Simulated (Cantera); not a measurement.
Input: 1 mol SiC, 0.13 mol CO2, 1 mol N2, at 875 °C and 0.0300 bar.

Equilibrium computed with Cantera from the NASA thermochemical tables; the gas is ideal and each condensed phase is pure. Candidate condensed phases: C, Si, SiC, SiO2, Si2N2O, Si3N4; 34 gas species. N2 is the only nitrogen source here; it is nearly inert below about 1500 K, so the nitride shown seldom forms there in practice. Mutual solubility and eutectic melting of coexisting phases are not modelled. The numbers say what is thermodynamically allowed, not how fast it happens.

Base state: N2 1.00 (mole fractions); condensed: C(graphite) + Si2N2O(s) + Si3N4(s).

### Question
What changes in the equilibrium state with this change: temperature from 875 °C to 1725 °C?

### Answer
| species | before | after |
|---|---|---|
| N2 | 1.00 | 0.793 |
| CO | 2.87e-7 | 0.155 |
| SiO | <1e-9 | 0.0513 |
| Si | <1e-9 | 0.000461 |
| SiN | <1e-9 | 1.86e-5 |
| Si2C | <1e-9 | 1.25e-5 |
| C(graphite), mol | 1.13 | 0 |
| Si2N2O(s), mol | 0.260 | 0 |
| Si3N4(s), mol | 0.160 | 0 |
| SiC(s), mol | 0 | 0.935 |
The tables' values for SiN are old estimates; treat these amounts as uncertain.

### Question
What changes in the equilibrium state with this change: 0.0039 mol CH4 added?

### Answer
```
species           before   after
----------------  ------  ------
N2                  1.00   0.982
H2                     0  0.0182
C(graphite), mol    1.13    1.13
Si2N2O(s), mol     0.260   0.260
Si3N4(s), mol      0.160   0.160
```
Further candidate phases: C6H6, C7H8, C8H18, H2O.
